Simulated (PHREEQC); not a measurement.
Part of a PHREEQC output (ion-association model, phreeqc.dat) (species under 1e-09 mol/kgw left out):

```
Initial solution 1.

-----------------------------Solution composition------------------------------

	Elements           Molality       Moles

	Cl                7.000e-03   7.000e-03
	Na                1.060e-04   1.060e-04
	S(6)              2.205e-02   2.205e-02
	Zn                2.200e-02   2.200e-02

----------------------------Description of solution----------------------------

                                       pH  =   2.404      Charge balance
                                       pe  =   4.000
    Specific Conductance (µS/cm,  25°C)  = 4431
                        Density (g/cm³)  =   1.00066
                               Volume (L)  =   1.00315
                        Activity of water  =   0.999
                 Ionic strength (mol/kgw)  =   5.906e-02
                       Mass of water (kg)  =   1.000e+00
                 Total alkalinity (eq/kg)  =  -7.000e-03
                       Temperature (°C)  =  25.00
                  Electrical balance (eq)  =  -1.858e-15
 Percent error, 100*(Cat-|An|)/(Cat+|An|)  =  -0.00
                               Iterations  =  11
                                  Total H  = 1.110194e+02
                                  Total O  = 5.559443e+01

----------------------------Distribution of species----------------------------

                                               Log       Log       Log    mole V
   Species          Molality    Activity  Molality  Activity     Gamma  cm³/mol

   H+              4.661e-03   3.948e-03    -2.332    -2.404    -0.072      0.00
   H2O             5.551e+01   9.992e-01     1.744    -0.000     0.000     18.07
Cl            7.000e-03
   Cl-             6.884e-03   5.530e-03    -2.162    -2.257    -0.095     18.27
   ZnCl+           1.151e-04   9.273e-05    -3.939    -4.033    -0.094    -13.97
   ZnCl2           5.297e-07   5.370e-07    -6.276    -6.270     0.006    102.03
   ZnCl3-          4.137e-09   3.332e-09    -8.383    -8.477    -0.094     16.73
Na            1.060e-04
   Na+             1.034e-04   8.435e-05    -3.985    -4.074    -0.089     -1.19
   NaSO4-          2.552e-06   2.091e-06    -5.593    -5.680    -0.087     15.63
S(6)          2.205e-02
   SO4-2           1.125e-02   4.946e-03    -1.949    -2.306    -0.357     15.31
   ZnSO4           7.127e-03   7.224e-03    -2.147    -2.141     0.006     21.71
   HSO4-           2.339e-03   1.898e-03    -2.631    -2.722    -0.091     40.47
   Zn(SO4)2-2      6.695e-04   2.904e-04    -3.174    -3.537    -0.363    -11.91
   NaSO4-          2.552e-06   2.091e-06    -5.593    -5.680    -0.087     15.63
Zn            2.200e-02
   Zn+2            1.409e-02   6.230e-03    -1.851    -2.205    -0.354    -24.81
   ZnSO4           7.127e-03   7.224e-03    -2.147    -2.141     0.006     21.71
   Zn(SO4)2-2      6.695e-04   2.904e-04    -3.174    -3.537    -0.363    -11.91
   ZnCl+           1.151e-04   9.273e-05    -3.939    -4.033    -0.094    -13.97
   ZnCl2           5.297e-07   5.370e-07    -6.276    -6.270     0.006    102.03
   ZnCl3-          4.137e-09   3.332e-09    -8.383    -8.477    -0.094     16.73
   ZnOH+           2.131e-09   1.729e-09    -8.671    -8.762    -0.091     (0)

------------------------------Saturation indices-------------------------------

  Phase               SI** log IAP   log K(298 K,   1 atm)

  H2(g)           -12.86    -15.96   -3.10  H2
  H2O(g)           -1.50     -0.00    1.50  H2O
  Halite           -7.90     -6.33    1.57  NaCl
  O2(g)           -57.57    -60.47   -2.89  O2
  Zn(OH)2(e)       -8.90      2.60   11.50  Zn(OH)2

**For a gas, SI = log10(fugacity). Fugacity = pressure * phi / 1 atm.
  For ideal gases, phi = 1.
```

**Question.** What share of the Cl does its main species hold, and what mean charge does dissolved Cl carry?

**Answer.** Cl- holds 98 % of the Cl; over all its species the charge per Cl is -0.97.

No solid was allowed to form. Rows of some solids may be left out of the saturation table. The pe isn't typed and stays at its default of 4, so the indices of metals, sulfur and redox gases mean little. The printed conductance leaves out ions that have no diffusion coefficient in the database.
